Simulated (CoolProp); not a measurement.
A simple Rankine cycle with 1-butene: condensing at 311.15 K, boiler at 3.31 MPa, turbine inlet 412.9 K, turbine efficiency 0.9, pump efficiency 0.7, no recuperator. Each further row changes one setting.

The numbers come from the reference Helmholtz-energy equation of state, Lemmon 2005 in CoolProp. It is a short technical equation, of lower accuracy than the large ones.

```tsv
case	thermal efficiency (%)	net work (kJ/kg)	heat in (kJ/kg)	turbine exit temperature (K)	volume ratio over the turbine
as stated	?	67.6	438	?	9.88
turbine inlet 432.9 K	15.8	79.5	?	354.1	?
condensing temperature 303.15 K	?	?	457	318.3	12.3
boiler pressure 2.32 MPa	?	67.2	485	351.4	5.72
turbine efficiency 0.8	13.5	?	438	329.9	10.1
```

Problem. Some entries are withheld; supply them.

Solution. 
- as stated, thermal efficiency (%): 15.4
- as stated, turbine exit temperature (K): 325.3
- turbine inlet 432.9 K, heat in (kJ/kg): 502
- turbine inlet 432.9 K, volume ratio over the turbine: 8.70
- condensing temperature 303.15 K, thermal efficiency (%): 16.7
- condensing temperature 303.15 K, net work (kJ/kg): 76.2
- boiler pressure 2.32 MPa, thermal efficiency (%): 13.9
- turbine efficiency 0.8, net work (kJ/kg): 59.3
